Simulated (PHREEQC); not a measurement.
Part of a PHREEQC output (ion-association model, phreeqc.dat) (species under 1e-09 mol/kgw left out):

```
Initial solution 1.

-----------------------------Solution composition------------------------------

	Elements           Molality       Moles

	Cl                8.000e-02   8.000e-02
	Cu(2)             5.500e-02   5.500e-02
	N(5)              1.800e-04   1.800e-04
	S(6)              1.500e-02   1.500e-02

----------------------------Description of solution----------------------------

                                       pH  =   3.918      Charge balance
                                       pe  =   4.000
    Specific Conductance (µS/cm,  25°C)  = 8763
                        Density (g/cm³)  =   1.00430
                               Volume (L)  =   1.00346
                        Activity of water  =   0.998
                 Ionic strength (mol/kgw)  =   1.429e-01
                       Mass of water (kg)  =   1.000e+00
                 Total alkalinity (eq/kg)  =  -1.800e-04
                       Temperature (°C)  =  25.00
                  Electrical balance (eq)  =   1.031e-11
 Percent error, 100*(Cat-|An|)/(Cat+|An|)  =   0.00
                               Iterations  =   9
                                  Total H  = 1.110126e+02
                                  Total O  = 5.556676e+01

----------------------------Distribution of species----------------------------

                                               Log       Log       Log    mole V
   Species          Molality    Activity  Molality  Activity     Gamma  cm³/mol

   H+              1.490e-04   1.208e-04    -3.827    -3.918    -0.091      0.00
   H2O             5.551e+01   9.976e-01     1.744    -0.001     0.000     18.07
Cl            8.000e-02
   Cl-             7.659e-02   5.672e-02    -1.116    -1.246    -0.130     18.40
   CuCl+           3.269e-03   2.430e-03    -2.486    -2.614    -0.129      1.03
   CuCl2           7.161e-05   7.401e-05    -4.145    -4.131     0.014     31.02
   CuCl3-          2.004e-08   1.489e-08    -7.698    -7.827    -0.129     (0)
Cu(2)         5.500e-02
   Cu+2            4.403e-02   1.592e-02    -1.356    -1.798    -0.442    -25.86
   CuSO4           7.620e-03   7.875e-03    -2.118    -2.104     0.014     13.09
   CuCl+           3.269e-03   2.430e-03    -2.486    -2.614    -0.129      1.03
   CuCl2           7.161e-05   7.401e-05    -4.145    -4.131     0.014     31.02
   Cu2(OH)2+2      2.243e-06   7.563e-07    -5.649    -6.121    -0.472     (0)
   CuOH+           1.769e-06   1.315e-06    -5.752    -5.881    -0.129     (0)
   Cu(OH)2         2.195e-08   2.269e-08    -7.659    -7.644     0.014     (0)
   CuCl3-          2.004e-08   1.489e-08    -7.698    -7.827    -0.129     (0)
N(5)          1.800e-04
   NO3-            1.800e-04   1.303e-04    -3.745    -3.885    -0.140     29.83
S(6)          1.500e-02
   CuSO4           7.620e-03   7.875e-03    -2.118    -2.104     0.014     13.09
   SO4-2           7.343e-03   2.423e-03    -2.134    -2.616    -0.481     15.82
   HSO4-           3.734e-05   2.846e-05    -4.428    -4.546    -0.118     40.59

------------------------------Saturation indices-------------------------------

  Phase               SI** log IAP   log K(298 K,   1 atm)

  H2(g)           -15.88    -18.99   -3.10  H2
  H2O(g)           -1.50     -0.00    1.50  H2O
  O2(g)           -51.52    -54.41   -2.89  O2

**For a gas, SI = log10(fugacity). Fugacity = pressure * phi / 1 atm.
  For ideal gases, phi = 1.
```

Task: What share of the Cu does its main species hold, and what mean charge does dissolved Cu carry?

Result: Cu+2 holds 80 % of the Cu; over all its species the charge per Cu is 1.66.

This is a speciation only: nothing precipitates in the calculation. Rows of some solids may be left out of the saturation table. The pe isn't typed and stays at its default of 4, so the indices of metals, sulfur and redox gases mean little.
